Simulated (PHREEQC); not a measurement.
Part of a PHREEQC output (ion-association model, wateq4f.dat) (species under 1e-09 mol/kgw left out):

```
Initial solution 1.

-----------------------------Solution composition------------------------------

	Elements           Molality       Moles

	B                 2.800e-03   2.800e-03
	Cu(2)             1.400e-03   1.400e-03
	F                 1.120e-02   1.120e-02

----------------------------Description of solution----------------------------

                                       pH  =   3.041      Charge balance
                                       pe  =   4.000
                        Activity of water  =   1.000
                 Ionic strength (mol/kgw)  =   5.105e-03
                       Mass of water (kg)  =   1.000e+00
                 Total alkalinity (eq/kg)  =  -8.400e-03
                       Temperature (°C)  =  25.00
                  Electrical balance (eq)  =   1.299e-13
 Percent error, 100*(Cat-|An|)/(Cat+|An|)  =   0.00
                               Iterations  =  12
                                  Total H  = 1.110193e+02
                                  Total O  = 5.550964e+01

----------------------------Distribution of species----------------------------

                                               Log       Log       Log    mole V
   Species          Molality    Activity  Molality  Activity     Gamma  cm³/mol

   H+              9.753e-04   9.100e-04    -3.011    -3.041    -0.030      0.00
   H2O             5.551e+01   9.998e-01     1.744    -0.000     0.000     18.07
B             2.800e-03
   BF4-            1.467e-03   1.355e-03    -2.834    -2.868    -0.034     (0)
   H3BO3           9.801e-04   9.813e-04    -3.009    -3.008     0.001     (0)
   BF3OH-          2.247e-04   2.075e-04    -3.648    -3.683    -0.034     (0)
   BF2(OH)2-       1.279e-04   1.181e-04    -3.893    -3.928    -0.034     (0)
   BF(OH)3-        7.446e-07   6.878e-07    -6.128    -6.163    -0.034     (0)
Cu(2)         1.400e-03
   Cu+2            1.365e-03   1.017e-03    -2.865    -2.993    -0.128     (0)
   CuF+            3.517e-05   3.258e-05    -4.454    -4.487    -0.033     (0)
   CuOH+           1.206e-08   1.117e-08    -7.918    -7.952    -0.033     (0)
F             1.120e-02
   HF              2.400e-03   2.403e-03    -2.620    -2.619     0.001     (0)
   F-              1.903e-03   1.761e-03    -2.721    -2.754    -0.034     (0)
   BF4-            1.467e-03   1.355e-03    -2.834    -2.868    -0.034     (0)
   BF3OH-          2.247e-04   2.075e-04    -3.648    -3.683    -0.034     (0)
   BF2(OH)2-       1.279e-04   1.181e-04    -3.893    -3.928    -0.034     (0)
   CuF+            3.517e-05   3.258e-05    -4.454    -4.487    -0.033     (0)
   HF2-            1.754e-05   1.623e-05    -4.756    -4.790    -0.034     (0)
   H2F2            1.503e-05   1.505e-05    -4.823    -4.823     0.001     (0)
   BF(OH)3-        7.446e-07   6.878e-07    -6.128    -6.163    -0.034     (0)

------------------------------Saturation indices-------------------------------

  Phase               SI** log IAP   log K(298 K,   1 atm)

  Cu(OH)2          -5.55      3.09    8.64  Cu(OH)2
  CuF2             -7.88     -8.50   -0.62  CuF2
  CuF2:2H2O        -3.95     -8.50   -4.55  CuF2:2H2O
  H2(g)           -14.08    -17.23   -3.15  H2
  H2O(g)           -1.51     -0.00    1.51  H2O
  O2(g)           -55.02    -57.92   -2.89  O2
  Tenorite         -4.53      3.09    7.62  CuO

**For a gas, SI = log10(fugacity). Fugacity = pressure * phi / 1 atm.
  For ideal gases, phi = 1.
```

What share of the B does its main species hold, and what mean charge does dissolved B carry?

BF4- holds 52 % of the B; over all its species the charge per B is -0.65.

This is a speciation only: nothing precipitates in the calculation. Complexes and solids missing from the database can't appear. Real BF4- forms and hydrolyses slowly; the run takes it at equilibrium. Rows of some solids may be left out of the saturation table. The pe isn't typed and stays at its default of 4, so the indices of metals, sulfur and redox gases mean little.
